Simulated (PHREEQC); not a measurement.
PHREEQC input (ion-association model, wateq4f.dat):

```
SOLUTION 1
  temp 45
  units mol/kgw
  pH 7 charge
  S(6) 0.063
  Cu(2) 0.014
  Cl 0.0044
  Mg 0.0022
END
```

Output (species under 1e-08 mol/kgw left out):

```
Initial solution 1.

-----------------------------Solution composition------------------------------

	Elements           Molality       Moles

	Cl                4.400e-03   4.400e-03
	Cu(2)             1.400e-02   1.400e-02
	Mg                2.200e-03   2.200e-03
	S(6)              6.300e-02   6.300e-02

----------------------------Description of solution----------------------------

                                       pH  =   1.355      Charge balance
                                       pe  =   4.000
                        Activity of water  =   0.998
                 Ionic strength (mol/kgw)  =   1.006e-01
                       Mass of water (kg)  =   1.000e+00
                 Total alkalinity (eq/kg)  =  -9.800e-02
                       Temperature (°C)  =  45.00
                  Electrical balance (eq)  =   6.939e-18
 Percent error, 100*(Cat-|An|)/(Cat+|An|)  =   0.00
                               Iterations  =   9
                                  Total H  = 1.111104e+02
                                  Total O  = 5.575822e+01

----------------------------Distribution of species----------------------------

                                               Log       Log       Log    mole V
   Species          Molality    Activity  Molality  Activity     Gamma  cm³/mol

   H+              5.388e-02   4.418e-02    -1.269    -1.355    -0.086      0.00
   H2O             5.551e+01   9.978e-01     1.744    -0.001     0.000     18.19
Cl            4.400e-03
   Cl-             4.292e-03   3.247e-03    -2.367    -2.489    -0.121     (0)
   CuCl+           1.078e-04   8.210e-05    -3.968    -4.086    -0.118     (0)
   CuCl2           1.713e-07   1.753e-07    -6.766    -6.756     0.010     (0)
Cu(2)         1.400e-02
   Cu+2            9.679e-03   3.752e-03    -2.014    -2.426    -0.412     (0)
   CuSO4           4.213e-03   4.312e-03    -2.375    -2.365     0.010     (0)
   CuCl+           1.078e-04   8.210e-05    -3.968    -4.086    -0.118     (0)
   CuCl2           1.713e-07   1.753e-07    -6.766    -6.756     0.010     (0)
Mg            2.200e-03
   Mg+2            1.278e-03   5.026e-04    -2.894    -3.299    -0.405     (0)
   MgSO4           9.225e-04   9.441e-04    -3.035    -3.025     0.010     (0)
S(6)          6.300e-02
   HSO4-           4.412e-02   3.394e-02    -1.355    -1.469    -0.114     (0)
   SO4-2           1.374e-02   4.945e-03    -1.862    -2.306    -0.444     (0)
   CuSO4           4.213e-03   4.312e-03    -2.375    -2.365     0.010     (0)
   MgSO4           9.225e-04   9.441e-04    -3.035    -3.025     0.010     (0)

------------------------------Saturation indices-------------------------------

  Phase               SI** log IAP   log K(318 K,   1 atm)

  Antlerite       -12.46     -4.17    8.29  Cu3(OH)4SO4
  Atacamite        -9.76     -3.28    6.48  Cu2(OH)3Cl
  Brochantite     -19.23     -3.89   15.34  Cu4(OH)6SO4
  Brucite         -16.18     -0.59   15.59  Mg(OH)2
  Chalcanthite     -2.16     -4.74   -2.57  CuSO4:5H2O
  Cu(OH)2          -7.66      0.28    7.94  Cu(OH)2
  CuOCuSO4        -14.34     -4.45    9.89  CuO:CuSO4
  CuSO4            -6.91     -4.73    2.17  CuSO4
  Epsomite         -3.60     -5.61   -2.01  MgSO4:7H2O
  H2(g)           -10.71    -13.94   -3.23  H2
  H2O(g)           -1.03     -0.00    1.03  H2O
  Langite         -18.85     -3.89   14.96  Cu4(OH)6SO4:H2O
  Melanothallite  -10.57     -7.40    3.16  CuCl2
  O2(g)           -55.44    -58.45   -3.01  O2
  Tenorite         -6.63      0.28    6.92  CuO

**For a gas, SI = log10(fugacity). Fugacity = pressure * phi / 1 atm.
  For ideal gases, phi = 1.
```

Precipitation was switched off in this run. At this temperature some constants are extrapolated from 25 °C, and those without enthalpy data are left unchanged. Rows of some solids may be left out of the saturation table. The pe isn't typed and stays at its default of 4, so the indices of metals, sulfur and redox gases mean little. Solids whose constants lack an enthalpy keep their 25 °C log K in the table.
